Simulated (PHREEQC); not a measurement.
PHREEQC input (Pitzer model, pitzer.dat):

```
SOLUTION 1
  temp 25
  pressure 500
  units mol/kgw
  pH 7 charge
  Cl 0.0654
  Li 0.058
  Ca 0.0037
  Br 0.0021
  K 0.0021
END
```

Output (species under 1e-10 mol/kgw left out):

```
Initial solution 1.

-----------------------------Solution composition------------------------------

	Elements           Molality       Moles

	Br                2.100e-03   2.100e-03
	Ca                3.700e-03   3.700e-03
	Cl                6.540e-02   6.540e-02
	K                 2.100e-03   2.100e-03
	Li                5.800e-02   5.800e-02

----------------------------Description of solution----------------------------

                                       pH  =   6.888      Charge balance
                                       pe  =   4.000
    Specific Conductance (µS/cm,  25°C)  = 6798
                        Density (g/cm³)  =   1.02062
                               Volume (L)  =   0.98285
                        Activity of water  =   0.998
                 Ionic strength (mol/kgw)  =   7.120e-02
                       Mass of water (kg)  =   1.000e+00
                 Total alkalinity (eq/kg)  =   5.638e-17
                       Temperature (°C)  =  25.00
                           Pressure (atm)  = 500.00
                  Electrical balance (eq)  =   1.609e-14
 Percent error, 100*(Cat-|An|)/(Cat+|An|)  =   0.00
                               Iterations  =   6
                         Gamma iterations  =   3
                      Osmotic coefficient  =   0.93995
                         Density of water  =   1.01873
                                  Total H  = 1.110124e+02
                                  Total O  = 5.550622e+01

----------------------------Distribution of species----------------------------

                                                    MacInnes  MacInnes
                                MacInnes       Log       Log       Log    mole V
   Species          Molality    Activity  Molality  Activity     Gamma  cm³/mol

   OH-             1.554e-07   1.171e-07    -6.808    -6.931    -0.123     -2.22
   H+              1.554e-07   1.294e-07    -6.808    -6.888    -0.080      0.00
   H2O             5.551e+01   9.978e-01     1.744    -0.001     0.000     17.68
Br            2.100e-03
   Br-             2.100e-03   1.671e-03    -2.678    -2.777    -0.099     25.57
Ca            3.700e-03
   Ca+2            3.700e-03   1.568e-03    -2.432    -2.805    -0.373    -14.43
Cl            6.540e-02
   Cl-             6.540e-02   5.202e-02    -1.184    -1.284    -0.099     18.56
K             2.100e-03
   K+              2.100e-03   1.704e-03    -2.678    -2.769    -0.091     10.60
Li            5.800e-02
   Li+             5.800e-02   4.811e-02    -1.237    -1.318    -0.081     -0.05

------------------------------Saturation indices-------------------------------

  Phase               SI** log IAP   log K(298 K, 500 atm)

  H2O(g)           -1.35     -0.00    1.35  H2O
  Portlandite     -11.64    -16.67   -5.02  Ca(OH)2
  Sylvite          -5.03     -4.05    0.98  KCl

**For a gas, SI = log10(fugacity). Fugacity = pressure * phi / 1 atm.
  For ideal gases, phi = 1.
```

No solid was allowed to form. Under pressure, the constants of complexes without a molar volume in the database are unreliable. Rows of some solids may be left out of the saturation table. The pe isn't typed and stays at its default of 4, so the indices of metals, sulfur and redox gases mean little. Solids without a molar volume get a wrong pressure term in the table.
